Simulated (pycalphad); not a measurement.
Computed with pycalphad from the COST 507 light-alloy database (1999), at 1 atm. These are 1990s assessments: newer ones move some temperatures and phases. Phase fractions are per mole of atoms.

Q: Give the equilibrium state of Al-4.15Si-0.59C (at.%) at 1325 K.

A: 
```
T = 1325.00 K, P = 101325 Pa, N = 1 mol of atoms
G = -69201 J/mol, H = 41555 J/mol, S = 83.59 J/(mol K)  (SER reference)
chemical potentials (J/mol): Al -68611, Si -82926, C -67903
phase             fraction      x(Al)      x(Si)       x(C)
LIQUID              0.9863     0.9579     0.0421   8.14e-06
AL4C3               0.0137     0.5698     0.0016     0.4286
```

Q: Give the equilibrium state of Al-4.15Si-0.59C (at.%) at 725 K.

A: 
```
T = 725.00 K, P = 101325 Pa, N = 1 mol of atoms
G = -26145 J/mol, H = 11218 J/mol, S = 51.54 J/(mol K)  (SER reference)
chemical potentials (J/mol): Al -26188, Si -18450, C -73463
phase             fraction      x(Al)      x(Si)       x(C)
FCC_A1              0.9511     0.9953     0.0047   7.62e-14
DIAMOND_A4          0.0356    5.7e-08     1.0000   1.35e-12
AL4SIC4             0.0133     0.4444     0.1111     0.4444
```

Database names, with the compositions (at.%) that they take in these runs: AL4C3: Al 57 C 43; AL4SIC4: Al 44 C 44 Si 11. FCC_A1 is fcc; DIAMOND_A4 is diamond (Si).
